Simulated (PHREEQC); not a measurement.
Model water analysis in mg/kgw, 25 °C, pH 6.85, pe 10.9:

```tsv
constituent	mg/kgw
Na	92.8
K	70.8
Ca	42
Mg	9.12
Cl	35.7
S(6) as SO4	94.4
Alkalinity as HCO3	352
Cu(2)	0.512
Ba	0.147
```

Valence states are taken as typed.

Model: ion-association model, wateq4f.dat, run in PHREEQC.

Task: The ionic strength comes out as 0.0106 mol/kgw. What activity coefficients do HCO3-, Na+, Ca+2, Mg+2, NaSO4- get?

Result: HCO3- 0.90, Na+ 0.90, Ca+2 0.66, Mg+2 0.67, NaSO4- 0.90.

No solid was allowed to form. Saturation is exceeded, for instance for Barite, Malachite; the values hold only as long as no solid forms.
